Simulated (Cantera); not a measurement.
Feed: 1 mol (CH3)2SiCl2, 0.047 mol CH4, 420 mol H2, 0.0047 mol C3H8.

Cantera equilibrium calculation (NASA polynomials, part measured and part estimated; ideal gas, pure solids and liquids). Candidate condensed phases: C, C6H6, C7H8, C8H18, Si, SiC; 109 gas species. The feed counts by its element totals alone. The tables' values for SiCl3 are old estimates. Kinetics and transport are ignored.

Stable condensed phases, one row left out:

```
T in K \ P in Pa
            100    240    560   1300   3200   7500  18000  42000 100000
   2200       A      A      A      A      B      B      B      B      B
   2100       C      C      D      D      D      B      B      B      B
   2000       C      D      D      D      D      D      D      D      D
   1900       D      D      D      D      D      D      D      D      D
   1800       D      D      D      D      D      D      D      D      D
   1700       D      D      D      D      D      D      D      D      D
   1600       D      D      D      D      D      D      D      D      D
   1500       D      D      D      D      D      D      D      D      B
   1400       D      D      D      D      D      D      D      D      B
   1300       D      D      D      D      D      D      D      B      B
   1200       D      D      D      D      D      D      B      B      B
   1000       D      D      D      D      B      B      B      B      B
    900       D      D      D      B      B      B      B      B      B
```

A: gas only; B: SiC; C: C; D: C + SiC.

### Question
Give the row for 1100 K.

### Answer
100: C + SiC; 240: C + SiC; 560: C + SiC; 1300: C + SiC; 3200: C + SiC; 7500: SiC; 18000: SiC; 42000: SiC; 100000: SiC.
